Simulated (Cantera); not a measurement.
Input: 1 mol Ti(NMe2)4, 0.39 mol O2, 22 mol H2, held at 1125 °C and 0.100 bar.

These are equilibrium values from Cantera (NASA tables, ideal gas, pure condensed phases), not measurements of a reactor. Candidate condensed phases: C, C6H6, C7H8, C8H18, H2O, Ti, TiC, TiN, TiO, TiO2, Ti2O3, Ti3O5, Ti4O7; 139 gas species. The feed counts by its element totals alone. TiN: taken at fixed stoichiometry. Equilibrium is a limit: real reactors are often held back by kinetics, nucleation or transport.

Problem. What is the equilibrium state?

Solution. 
```
Property                                 Value
-----------------------------------  ---------
x(H2)                                    0.937
x(N2)                                   0.0413
x(CO)                                   0.0215
x(CH4)                                0.000383
x(HCN)                                 9.62e-5
x(H)                                   1.45e-5
x(H2O)                                 7.62e-6
x(C2H2 (acetylene))                    2.30e-6
x(NH3)                                 1.59e-6
n(C(graphite))                        7.20 mol
n(TiN(s))                             1.00 mol
gas amount                           36.27 mol
log10 activity of Ti2O3(s) (absent)      -4.76
log10 activity of Ti(β) (absent)         -6.49
log10 activity of Ti3O5(s) (absent)      -7.81
```
